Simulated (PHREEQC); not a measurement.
A solution holds 0.0059 mol KH2PO4 and 0.011 mol (CH3)4NF per kg of water, at 25 °C. Closed to the air; pH follows from the charge balance.

Computed with PHREEQC (ion-association model, phreeqc.dat).

Question: The ionic strength comes out as 0.0170 mol/kgw. What activity coefficients do HPO4-2, H2PO4-, F-, H+, K+ get?

Answer: HPO4-2 0.60, H2PO4- 0.88, F- 0.87, H+ 0.90, K+ 0.87.

This is a speciation only: nothing precipitates in the calculation. (CH3)4N+ isn't in the database: it is added as a free cation with an ion size of 4 Å.
